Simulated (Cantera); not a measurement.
Dilute partial oxidation

An isothermal, constant-pressure homogeneous reactor starts with C2H4 : O2 : N2 = 0.0046 : 0.026 : 1 (molar parts), equivalence ratio 0.53, at 1400 K and 1400000 Pa.

Model: GRI-Mech 3.0 (53 species, 325 reactions), integrated in Cantera. GRI-Mech 3.0 was tuned for natural gas; its chemistry of ethylene as a main component is partial and can be far from experiment. The pressure lies above the range GRI-Mech 3.0 was tuned for (to about 10 atm).

| t (s) | x C2H4 | x O2 | x CH2O | x HCO | x HO2 | x O |
|---|---|---|---|---|---|---|
| 3.00e-5 | 0.00438 | 0.0251 | 1.48e-5 | 2.49e-7 | 3.11e-5 | 3.34e-6 |
| 7.84e-5 | 0.000205 | 0.0172 | 4.45e-5 | 3.05e-7 | 4.48e-5 | 2.92e-5 |
| 0.000205 | 4.14e-8 | 0.0149 | 6.16e-7 | 2.78e-9 | 1.67e-5 | 3.76e-5 |
| 0.000536 | <1e-12 | 0.0138 | 7.06e-10 | 3.11e-10 | 1.11e-5 | 2.11e-5 |
| 0.00140 | <1e-12 | 0.0126 | 1.15e-12 | 4.94e-11 | 6.21e-6 | 9.02e-6 |
| 0.00366 | <1e-12 | 0.0120 | <1e-12 | 1.88e-12 | 1.85e-6 | 2.21e-6 |
| 0.00958 | <1e-12 | 0.0119 | <1e-12 | <1e-12 | 2.10e-7 | 3.63e-7 |
| 0.0250 | <1e-12 | 0.0118 | <1e-12 | <1e-12 | 1.75e-8 | 7.15e-8 |
| 0.0655 | <1e-12 | 0.0118 | <1e-12 | <1e-12 | 6.42e-9 | 3.05e-8 |
| 0.171 | <1e-12 | 0.0118 | <1e-12 | <1e-12 | 6.04e-9 | 2.77e-8 |
| 0.448 | <1e-12 | 0.0118 | <1e-12 | <1e-12 | 6.04e-9 | 2.77e-8 |
| 1.17 | <1e-12 | 0.0118 | <1e-12 | <1e-12 | 6.04e-9 | 2.77e-8 |
| 3.06 | <1e-12 | 0.0118 | <1e-12 | <1e-12 | 6.04e-9 | 2.77e-8 |
| 8.00 | <1e-12 | 0.0118 | <1e-12 | <1e-12 | 6.04e-9 | 2.77e-8 |
x: mole fraction; the columns are a selection and need not sum to one.

Equilibrium at this temperature and pressure: C2H4 <1e-12, O2 0.0117, CH2O <1e-12, HCO <1e-12, HO2 6.00e-9, O 2.76e-8 (gas phase only).
